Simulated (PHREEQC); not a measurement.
Part of a PHREEQC output (ion-association model, phreeqc.dat) (species under 1e-09 mol/kgw left out):

```
Initial solution 1.

-----------------------------Solution composition------------------------------

	Elements           Molality       Moles

	Cl                8.400e-01   8.400e-01
	Fe(2)             1.400e-01   1.400e-01
	Na                5.000e-02   5.000e-02
	S(6)              1.650e-01   1.650e-01
	Zn                4.200e-01   4.200e-01

----------------------------Description of solution----------------------------

                                       pH  =   4.891      Charge balance
                                       pe  =   4.000
    Specific Conductance (µS/cm,  25°C)  = 48658
                        Density (g/cm³)  =   1.06934
                               Volume (L)  =   1.01189
                        Activity of water  =   0.977
                 Ionic strength (mol/kgw)  =   1.267e+00
                       Mass of water (kg)  =   1.000e+00
                 Total alkalinity (eq/kg)  =   4.184e-12
                       Temperature (°C)  =  25.00
                  Electrical balance (eq)  =  -4.219e-10
 Percent error, 100*(Cat-|An|)/(Cat+|An|)  =  -0.00
                               Iterations  =   9
                                  Total H  = 1.110125e+02
                                  Total O  = 5.616625e+01

----------------------------Distribution of species----------------------------

                                               Log       Log       Log    mole V
   Species          Molality    Activity  Molality  Activity     Gamma  cm³/mol

   H+              1.746e-05   1.286e-05    -4.758    -4.891    -0.133      0.00
   OH-             1.368e-09   7.691e-10    -8.864    -9.114    -0.250     -1.69
   H2O             5.551e+01   9.774e-01     1.744    -0.010     0.000     18.07
Cl            8.400e-01
   Cl-             6.570e-01   3.926e-01    -0.182    -0.406    -0.224     19.05
   ZnCl+           6.969e-02   4.089e-02    -1.157    -1.388    -0.232    -17.99
   FeCl+           1.303e-02   1.093e-02    -1.885    -1.961    -0.076     (0)
   ZnCl3-          1.262e-02   7.406e-03    -1.899    -2.130    -0.232      8.17
   ZnCl2           1.256e-02   1.681e-02    -1.901    -1.774     0.127    102.03
   ZnCl4-2         9.325e-03   1.457e-03    -2.030    -2.836    -0.806    153.40
   ZnOHCl          2.855e-05   3.822e-05    -4.544    -4.418     0.127     (0)
Fe(2)         1.400e-01
   Fe+2            1.042e-01   2.016e-02    -0.982    -1.695    -0.713    -20.26
   FeSO4           2.272e-02   3.042e-02    -1.644    -1.517     0.127     18.97
   FeCl+           1.303e-02   1.093e-02    -1.885    -1.961    -0.076     (0)
   FeHSO4+         3.066e-06   2.572e-06    -5.513    -5.590    -0.076     (0)
   FeOH+           7.706e-07   4.845e-07    -6.113    -6.315    -0.202     (0)
Na            5.000e-02
   Na+             4.764e-02   3.573e-02    -1.322    -1.447    -0.125     -0.17
   NaSO4-          2.361e-03   1.519e-03    -2.627    -2.818    -0.192     24.25
S(6)          1.650e-01
   SO4-2           6.100e-02   8.484e-03    -1.215    -2.071    -0.857     18.64
   ZnSO4           5.748e-02   7.695e-02    -1.240    -1.114     0.127     21.71
   FeSO4           2.272e-02   3.042e-02    -1.644    -1.517     0.127     18.97
   Zn(SO4)2-2      1.071e-02   5.306e-03    -1.970    -2.275    -0.305      0.42
   NaSO4-          2.361e-03   1.519e-03    -2.627    -2.818    -0.192     24.25
   HSO4-           1.265e-05   1.061e-05    -4.898    -4.974    -0.076     41.20
   FeHSO4+         3.066e-06   2.572e-06    -5.513    -5.590    -0.076     (0)
Zn            4.200e-01
   Zn+2            2.476e-01   3.869e-02    -0.606    -1.412    -0.806    -23.87
   ZnCl+           6.969e-02   4.089e-02    -1.157    -1.388    -0.232    -17.99
   ZnSO4           5.748e-02   7.695e-02    -1.240    -1.114     0.127     21.71
   ZnCl3-          1.262e-02   7.406e-03    -1.899    -2.130    -0.232      8.17
   ZnCl2           1.256e-02   1.681e-02    -1.901    -1.774     0.127    102.03
   Zn(SO4)2-2      1.071e-02   5.306e-03    -1.970    -2.275    -0.305      0.42
   ZnCl4-2         9.325e-03   1.457e-03    -2.030    -2.836    -0.806    153.40
   ZnOHCl          2.855e-05   3.822e-05    -4.544    -4.418     0.127     (0)
   ZnOH+           3.842e-06   3.224e-06    -5.415    -5.492    -0.076     (0)
   Zn(OH)2         2.101e-09   2.812e-09    -8.678    -8.551     0.127     (0)

------------------------------Saturation indices-------------------------------

  Phase               SI** log IAP   log K(298 K,   1 atm)

  H2(g)           -17.83    -20.93   -3.10  H2
  H2O(g)           -1.51     -0.01    1.50  H2O
  Halite           -3.42     -1.85    1.57  NaCl
  Melanterite      -1.63     -3.84   -2.21  FeSO4:7H2O
  O2(g)           -47.64    -50.54   -2.89  O2
  Zn(OH)2(e)       -3.15      8.35   11.50  Zn(OH)2

**For a gas, SI = log10(fugacity). Fugacity = pressure * phi / 1 atm.
  For ideal gases, phi = 1.
```

What share of the Zn does its main species hold, and what mean charge does dissolved Zn carry?

Zn+2 holds 59 % of the Zn; over all its species the charge per Zn is 1.22.

Precipitation was switched off in this run. The ionic strength is past about 0.7 mol/kgw, beyond the range of this activity model, so the values are rough. Rows of some solids may be left out of the saturation table. The pe isn't typed and stays at its default of 4, so the indices of metals, sulfur and redox gases mean little. The printed conductance leaves out ions that have no diffusion coefficient in the database.
